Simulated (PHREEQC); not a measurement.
Part of a PHREEQC output (ion-association model, wateq4f.dat) (species under 1e-09 mol/kgw left out):

```
Initial solution 1.

-----------------------------Solution composition------------------------------

	Elements           Molality       Moles

	Cl                3.600e-01   3.600e-01
	Na                2.500e-04   2.500e-04
	Ni                1.920e-01   1.920e-01
	S(6)              1.200e-02   1.200e-02

----------------------------Description of solution----------------------------

                                       pH  =   6.346      Charge balance
                                       pe  =   4.000
                        Activity of water  =   0.991
                 Ionic strength (mol/kgw)  =   4.713e-01
                       Mass of water (kg)  =   1.000e+00
                 Total alkalinity (eq/kg)  =   2.500e-04
                       Temperature (°C)  =  70.00
                  Electrical balance (eq)  =  -6.357e-13
 Percent error, 100*(Cat-|An|)/(Cat+|An|)  =  -0.00
                               Iterations  =   7
                                  Total H  = 1.110127e+02
                                  Total O  = 5.555447e+01

----------------------------Distribution of species----------------------------

                                               Log       Log       Log    mole V
   Species          Molality    Activity  Molality  Activity     Gamma  cm³/mol

   H+              6.005e-07   4.508e-07    -6.222    -6.346    -0.124      0.00
   OH-             5.522e-07   3.390e-07    -6.258    -6.470    -0.212     (0)
   H2O             5.551e+01   9.914e-01     1.744    -0.004     0.000     18.43
Cl            3.600e-01
   Cl-             3.112e-01   1.941e-01    -0.507    -0.712    -0.205     (0)
   NiCl+           2.572e-02   1.828e-02    -1.590    -1.738    -0.148     (0)
   NiCl2           1.156e-02   1.289e-02    -1.937    -1.890     0.047     (0)
Na            2.500e-04
   Na+             2.487e-04   1.705e-04    -3.604    -3.768    -0.164     (0)
   NaSO4-          1.337e-06   9.026e-07    -5.874    -6.045    -0.171     (0)
Ni            1.920e-01
   Ni+2            1.469e-01   3.749e-02    -0.833    -1.426    -0.593     (0)
   NiCl+           2.572e-02   1.828e-02    -1.590    -1.738    -0.148     (0)
   NiCl2           1.156e-02   1.289e-02    -1.937    -1.890     0.047     (0)
   NiSO4           7.568e-03   8.435e-03    -2.121    -2.074     0.047     (0)
   NiOH+           2.502e-04   1.778e-04    -3.602    -3.750    -0.148     (0)
   Ni(SO4)2-2      1.045e-06   2.667e-07    -5.981    -6.574    -0.593     (0)
   Ni(OH)2         1.627e-08   1.813e-08    -7.789    -7.742     0.047     (0)
S(6)          1.200e-02
   NiSO4           7.568e-03   8.435e-03    -2.121    -2.074     0.047     (0)
   SO4-2           4.429e-03   8.242e-04    -2.354    -3.084    -0.730     (0)
   NaSO4-          1.337e-06   9.026e-07    -5.874    -6.045    -0.171     (0)
   Ni(SO4)2-2      1.045e-06   2.667e-07    -5.981    -6.574    -0.593     (0)
   HSO4-           1.722e-07   1.117e-07    -6.764    -6.952    -0.188     (0)

------------------------------Saturation indices-------------------------------

  Phase               SI** log IAP   log K(343 K,   1 atm)

  Bunsenite         1.11     11.26   10.15  NiO
  H2(g)           -20.69    -24.01   -3.32  H2
  H2O(g)           -0.50     -0.00    0.50  H2O
  Halite           -6.15     -4.48    1.67  NaCl
  Mirabilite      -11.37    -10.66    0.71  Na2SO4:10H2O
  Morenosite       -2.46     -4.54   -2.08  NiSO4:7H2O
  Ni(OH)2          -2.47     11.26   13.73  Ni(OH)2
  Ni4(OH)6SO4      -2.73     29.27   32.00  Ni4(OH)6SO4
  O2(g)           -28.66    -31.75   -3.09  O2
  Retgersite       -2.60     -4.53   -1.93  NiSO4:6H2O
  Thenardite      -10.39    -10.62   -0.23  Na2SO4

**For a gas, SI = log10(fugacity). Fugacity = pressure * phi / 1 atm.
  For ideal gases, phi = 1.
```

What share of the S does its main species hold, and what mean charge does dissolved S carry?

NiSO4 holds 63 % of the S; over all its species the charge per S is -0.74.

No solid was allowed to form. Complexes and solids missing from the database can't appear. In wateq4f.dat the enthalpy of Ni(OH)2 has the wrong sign, so its saturation index can't be trusted away from 25 °C. At this temperature some constants are extrapolated from 25 °C, and those without enthalpy data are left unchanged. Rows of some solids may be left out of the saturation table. The pe isn't typed and stays at its default of 4, so the indices of metals, sulfur and redox gases mean little. Solids whose constants lack an enthalpy keep their 25 °C log K in the table.
